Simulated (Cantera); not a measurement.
Predominance diagram of Li at 875 K against the partial pressures of N₂ and Cl₂ (log10, bar). Cantera with NASA thermochemical tables; ideal gases at 1 bar, condensed phases pure. Candidates: Li(l), LiCl(s), Li₃N(s). Only these pure phases compete in this equilibrium. 

```
log p(Cl₂) \ log p(N₂)
        columns: -19, -17.9, -16.8, -15.7, -14.6, -13.4, -12.3, -11.2, -10.1, -9, -7.9, -6.8, -5.7, -4.6, -3.4, -2.3, -1.2, -0.1, 1
      0  A A A A A A A A A A A A A A A A A A A
   -3.7  A A A A A A A A A A A A A A A A A A A
   -7.3  A A A A A A A A A A A A A A A A A A A
    -11  A A A A A A A A A A A A A A A A A A A
  -14.7  A A A A A A A A A A A A A A A A A A A
  -18.3  A A A A A A A A A A A A A A A A A A A
    -22  A A A A A A A A A A A A A A A A A A A
  -25.7  A A A A A A A A A A A A A A A A A A A
  -29.3  A A A A A A A A A A A A A A A A A A A
    -33  A A A A A A A A A A A A A A A A A A A
  -36.7  A A A A A A A A A A A A A A A A A A A
  -40.3  B B B B B B B B B B B B C C C C C C C
    -44  B B B B B B B B B B B B C C C C C C C
```

A: LiCl(s); B: Li(l); C: Li₃N(s).
